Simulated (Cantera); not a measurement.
A perfectly stirred reactor is fed with 6.73 % C2H4, 0.487 % O2, 92.8 % N2, equivalence ratio 41, at 1.70 bar; it is held at 1123 K, and followed from long to short residence time.

Model: GRI-Mech 3.0 (53 species, 325 reactions), integrated in Cantera. GRI-Mech 3.0 was tuned for natural gas; its chemistry of ethylene as a main component is partial and can be far from experiment. GRI-Mech 3.0 stops at C3 and has no aromatics, soot or wall deposition, so with more carbon than oxygen in the feed, carbon stays in small species such as C2H2 where larger ones or solid carbon would form.

x: mole fraction; the columns are a selection and need not sum to one.

```
τ (s)   x C2H4      x O2     x H2     x CO  x H
------  ------  --------  -------  -------  ---
1.2     0.0414   5.10e-5   0.0155  0.00828    …
0.50    0.0446   7.95e-5   0.0136  0.00805    …
0.20    0.0483  0.000127   0.0115  0.00769    …
0.083   0.0519  0.000199  0.00939  0.00720    …
0.034   0.0550  0.000320  0.00749  0.00656    …
0.014   0.0575  0.000524  0.00585  0.00580    …
0.0056  0.0596  0.000887  0.00437  0.00482    …
0.0023  0.0614   0.00146  0.00307  0.00369    …
```

**Question.** Some entries are withheld; supply them.

**Answer.** 
- 1.2, x H: 2.23e-7
- 0.50, x H: 3.16e-7
- 0.20, x H: 4.50e-7
- 0.083, x H: 6.29e-7
- 0.034, x H: 8.93e-7
- 0.014, x H: 1.29e-6
- 0.0056, x H: 1.93e-6
- 0.0023, x H: 2.86e-6
